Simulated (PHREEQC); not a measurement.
0.2 mol of Matlockite (PbClF) is brought to equilibrium with 1 kg of water, at 27 °C under several pressures of CO2. O2 is buffered at 0.21 atm. Solids allowed: Matlockite, PbF2, Litharge, Cerrusite, Hydrocerrusite, Cotunnite, Laurionite. Others were left out.

All values are PHREEQC results (ion-association model, wateq4f.dat), not measurements.

| log pCO2 (atm) | pH | dissolved Pb (mol/kgw) | dissolved Cl (mol/kgw) | dissolved F (mol/kgw) | CO2 (mol/kgw) | HF (mol/kgw) |
|---|---|---|---|---|---|---|
| -5 | 5.61 | 0.000852 | 0.000852 | 0.000852 | 3.23e-7 | 3.06e-6 |
| -4.5 | 5.60 | 0.000852 | 0.000852 | 0.000852 | 1.02e-6 | 3.13e-6 |
| -4 | 5.57 | 0.000852 | 0.000852 | 0.000852 | 3.23e-6 | 3.33e-6 |
| -3.5 | 5.50 | 0.000852 | 0.000852 | 0.000852 | 1.02e-5 | 3.89e-6 |
| -3 | 5.37 | 0.000853 | 0.000853 | 0.000853 | 3.23e-5 | 5.22e-6 |
| -2.5 | 5.19 | 0.000854 | 0.000854 | 0.000854 | 0.000102 | 7.98e-6 |
| -2 | 4.97 | 0.000857 | 0.000857 | 0.000857 | 0.000323 | 1.32e-5 |
| -1.5 | 4.73 | 0.000862 | 0.000862 | 0.000862 | 0.00102 | 2.27e-5 |
| -1 | 4.49 | 0.000872 | 0.000872 | 0.000872 | 0.00323 | 3.95e-5 |
| -0.5 | 4.24 | 0.000889 | 0.000889 | 0.000889 | 0.0102 | 6.89e-5 |
| 0 | 3.99 | 0.000919 | 0.000919 | 0.000919 | 0.0323 | 0.000120 |
